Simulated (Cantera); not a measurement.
# Thermodynamics of hydrogen reduction and annealing atmospheres, feed SiO2 + H2

A closed system holds: 1 mol SiO2, a varied amount of H2, held at 6.00 mbar.

Equilibrium computed with Cantera from the NASA thermochemical tables; the gas is ideal and each condensed phase is pure. Candidate condensed phases: H2O, Si, SiO2; 18 gas species. The tables hold silica as quartz up to 1696 K and as liquid above; real silica turns to tridymite and cristobalite and melts near 1996 K. Kinetics and transport are ignored.

### Question
Map the stable condensed phases over T = 725, 875, 1025, 1175, 1325, 1475, 1625, 1775, 1925 °C and n(H2) in mol = 19, 36, 71, 140, 270, 540, 1100.

### Answer
```
T in °C \ n(H2) in mol
           19   36   71  140  270  540 1100
   1925     A    A    A    A    A    A    A
   1775     A    A    A    A    A    A    A
   1625     B    A    A    A    A    A    A
   1475     B    B    B    A    A    A    A
   1325     B    B    B    B    B    A    A
   1175     B    B    B    B    B    B    B
   1025     B    B    B    B    B    B    B
    875     B    B    B    B    B    B    B
    725     B    B    B    B    B    B    B
```
A: gas only; B: SiO2.
